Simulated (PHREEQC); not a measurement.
NaHS is added in steps, without added water, to 1 kg of water holding 2.5 mmol/kgw HF, 0.62 mmol/kgw NH4F and 0.00022 mmol/kgw H4SiO4, at 3.6 °C. No oxygen is let in. CO2 from the air is kept out. Only these solids could form: SiO2(a).

Base run: PHREEQC, ion-association model, wateq4f.dat. Each further column changes one thing. The table gives pH.

```tsv
NaHS added (mol)	base	NH4F replaced by NH3 at the same molality	temperature from 3.6 to 70 °C	diluted 2-fold with water	no solid may form
0	3.03	3.12	3.30	3.20	3.03
0.0007833	3.25	3.42	3.60	3.70	3.25
0.001958	3.84	5.90	4.26	7.01	3.84
0.002742	6.24	6.92	5.58	7.33	6.24
0.003917	7.00	7.28	6.29	7.58	7.00
0.0047	7.19	7.42	6.48	7.69	7.19
0.005483	7.32	7.53	6.60	7.78	7.32
0.006658	7.46	7.65	6.74	7.88	7.46
0.007442	7.54	7.71	6.82	7.93	7.54
0.008617	7.63	7.79	6.90	8.01	7.63
0.0094	7.68	7.84	6.95	8.05	7.68
```

The polysulfide entries of wateq4f.dat were taken out for this run. At this temperature some constants are extrapolated from 25 °C, and those without enthalpy data are left unchanged. SiF6-2 is the database's only silicon fluoride.
